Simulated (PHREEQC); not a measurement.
PHREEQC input (ion-association model, wateq4f.dat):

```
SOLUTION 1
  temp 20
  units mmol/kgw
  pH 7 charge
  Cl 97
  Ba 33
  F 1.02
  Na 32.02
END
```

Output (species under 1e-12 mol/kgw left out):

```
Initial solution 1.

-----------------------------Solution composition------------------------------

	Elements           Molality       Moles

	Ba                3.300e-02   3.300e-02
	Cl                9.700e-02   9.700e-02
	F                 1.020e-03   1.020e-03
	Na                3.202e-02   3.202e-02

----------------------------Description of solution----------------------------

                                       pH  =   7.182      Charge balance
                                       pe  =   4.000
                        Activity of water  =   0.997
                 Ionic strength (mol/kgw)  =   1.310e-01
                       Mass of water (kg)  =   1.000e+00
                 Total alkalinity (eq/kg)  =   8.763e-18
                       Temperature (°C)  =  20.00
                  Electrical balance (eq)  =  -3.270e-14
 Percent error, 100*(Cat-|An|)/(Cat+|An|)  =  -0.00
                               Iterations  =   4
                                  Total H  = 1.110124e+02
                                  Total O  = 5.550622e+01

----------------------------Distribution of species----------------------------

                                               Log       Log       Log    mole V
   Species          Molality    Activity  Molality  Activity     Gamma  cm³/mol

   OH-             1.388e-07   1.030e-07    -6.858    -6.987    -0.129     (0)
   H+              8.059e-08   6.573e-08    -7.094    -7.182    -0.089      0.00
   H2O             5.551e+01   9.972e-01     1.744    -0.001     0.000     18.05
Ba            3.300e-02
   Ba+2            3.300e-02   1.145e-02    -1.481    -1.941    -0.460     (0)
   BaOH+           7.671e-09   5.887e-09    -8.115    -8.230    -0.115     (0)
Cl            9.700e-02
   Cl-             9.700e-02   7.234e-02    -1.013    -1.141    -0.127     (0)
F             1.020e-03
   F-              1.010e-03   7.496e-04    -2.996    -3.125    -0.129     (0)
   NaF             1.030e-05   1.061e-05    -4.987    -4.974     0.013     (0)
   HF              6.558e-08   6.759e-08    -7.183    -7.170     0.013     (0)
   HF2-            2.511e-10   1.864e-10    -9.600    -9.730    -0.129     (0)
Na            3.202e-02
   Na+             3.201e-02   2.460e-02    -1.495    -1.609    -0.114     (0)
   NaF             1.030e-05   1.061e-05    -4.987    -4.974     0.013     (0)

------------------------------Saturation indices-------------------------------

  Phase               SI** log IAP   log K(293 K,   1 atm)

  BaF2             -2.42     -8.19   -5.77  BaF2
  H2(g)           -22.36    -25.49   -3.13  H2
  H2O(g)           -1.64     -0.00    1.64  H2O
  Halite           -4.32     -2.75    1.57  NaCl
  O2(g)           -40.18    -43.04   -2.85  O2

**For a gas, SI = log10(fugacity). Fugacity = pressure * phi / 1 atm.
  For ideal gases, phi = 1.
```

Precipitation was switched off in this run. Rows of some solids may be left out of the saturation table. The pe isn't typed and stays at its default of 4, so the indices of metals, sulfur and redox gases mean little.
